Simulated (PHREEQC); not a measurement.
0.089 g of hydrous ferric oxide (600 m²/g; 0.2 weak and 0.005 strong sites per Fe, Dzombak-Morel constants, diffuse double layer) in 1 kg of water with 0.1 mol/kgw of an inert sodium salt and 0.073 mmol/kgw NiCl2 and 0.0019 mmol/kgw CdCl2, at 25 °C; the pH is set by adding NaOH or the inert anion's acid. Oxygen alone is held at its pressure in air (log pO2 = -0.68). No CO2 enters from the air. Nothing may precipitate in this run.

Base run: PHREEQC, ion-association model, wateq4f.dat. Each further column changes one thing. The table gives Ni sorbed (%).

```json
[
 {"pH": "4", "base": "0.0", "no electrostatic term (-no_edl)": "0.0", "background salt from 0.1 to 0.01 mol/kgw": "0.0", "oxide from 0.089 to 0.44 g/kgw": "0.0"},
 {"pH": "5", "base": "0.1", "no electrostatic term (-no_edl)": "0.2", "background salt from 0.1 to 0.01 mol/kgw": "0.1", "oxide from 0.089 to 0.44 g/kgw": "0.7"},
 {"pH": "6", "base": "3.8", "no electrostatic term (-no_edl)": "6.1", "background salt from 0.1 to 0.01 mol/kgw": "3.9", "oxide from 0.089 to 0.44 g/kgw": "17.2"},
 {"pH": "6.5", "base": "8.4", "no electrostatic term (-no_edl)": "14.9", "background salt from 0.1 to 0.01 mol/kgw": "8.7", "oxide from 0.089 to 0.44 g/kgw": "36.2"},
 {"pH": "7.5", "base": "48.1", "no electrostatic term (-no_edl)": "78.2", "background salt from 0.1 to 0.01 mol/kgw": "51.3", "oxide from 0.089 to 0.44 g/kgw": "91.2"},
 {"pH": "8.5", "base": "92.4", "no electrostatic term (-no_edl)": "97.3", "background salt from 0.1 to 0.01 mol/kgw": "94.0", "oxide from 0.089 to 0.44 g/kgw": "99.8"},
 {"pH": "9.5", "base": "99.6", "no electrostatic term (-no_edl)": "98.6", "background salt from 0.1 to 0.01 mol/kgw": "99.8", "oxide from 0.089 to 0.44 g/kgw": "100.0"},
 {"pH": "10", "base": "99.7", "no electrostatic term (-no_edl)": "95.8", "background salt from 0.1 to 0.01 mol/kgw": "99.9", "oxide from 0.089 to 0.44 g/kgw": "100.0"},
 {"pH": "11", "base": "97.9", "no electrostatic term (-no_edl)": "22.6", "background salt from 0.1 to 0.01 mol/kgw": "99.5", "oxide from 0.089 to 0.44 g/kgw": "100.0"},
 {"pH": "12", "base": "65.8", "no electrostatic term (-no_edl)": "0.5", "background salt from 0.1 to 0.01 mol/kgw": "86.8", "oxide from 0.089 to 0.44 g/kgw": "98.8"}
]
```

In at least one series the solution becomes supersaturated in solids that the run did not let form, among them Ni(OH)2.
